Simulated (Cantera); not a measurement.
Cantera with NASA thermochemical tables; ideal gases at 1 bar, condensed phases pure. Values are per mole of reaction as written; species without (g) are pure solids or liquids, kept so even where they would boil at 1 bar. TiC, TiO: taken at fixed stoichiometry.

TiO + TiO2 ⇌ Ti2O3, with ΔH° = -33.4 kJ and ΔS° = -7.5 J/K at 300 K.

### Question
How far is the shortcut ΔG° ≈ ΔH°(300 K) − T·ΔS°(300 K) from the full temperature-dependent value at 573, 773, 973, 1173, 1373, 1573, 1773, 1973, 2173, 2373, 2573 K?

### Answer
| T (K) | shortcut (kJ) | full (kJ) | difference (kJ) | difference in log10 K | condensed phases |
|---|---|---|---|---|---|
| 573 | -29.1 | -30.1 | 1.0 | -0.09 | TiO(s), TiO2(rutile), Ti2O3(s) |
| 773 | -27.6 | -30.9 | 3.3 | -0.23 | TiO(s), TiO2(rutile), Ti2O3(s) |
| 973 | -26.0 | -32.5 | 6.5 | -0.35 | TiO(s), TiO2(rutile), Ti2O3(s) |
| 1173 | -24.5 | -34.7 | 10.1 | -0.45 | TiO(s), TiO2(rutile), Ti2O3(s) |
| 1373 | -23.0 | -36.8 | 13.8 | -0.52 | TiO(s), TiO2(rutile), Ti2O3(s) |
| 1573 | -21.5 | -38.8 | 17.3 | -0.57 | TiO(s), TiO2(rutile), Ti2O3(s) |
| 1773 | -20.0 | -40.9 | 20.9 | -0.62 | TiO(s), TiO2(rutile), Ti2O3(s) |
| 1973 | -18.5 | -43.1 | 24.6 | -0.65 | TiO(s), TiO2(rutile), Ti2O3(s) |
| 2173 | -17.0 | -43.7 | 26.7 | -0.64 | TiO(l), TiO2(l), Ti2O3(l) |
| 2373 | -15.5 | -45.2 | 29.8 | -0.66 | TiO(l), TiO2(l), Ti2O3(l) |
| 2573 | -14.0 | -46.6 | 32.6 | -0.66 | TiO(l), TiO2(l), Ti2O3(l) |
The shortcut ignores heat capacities and the phase changes listed.
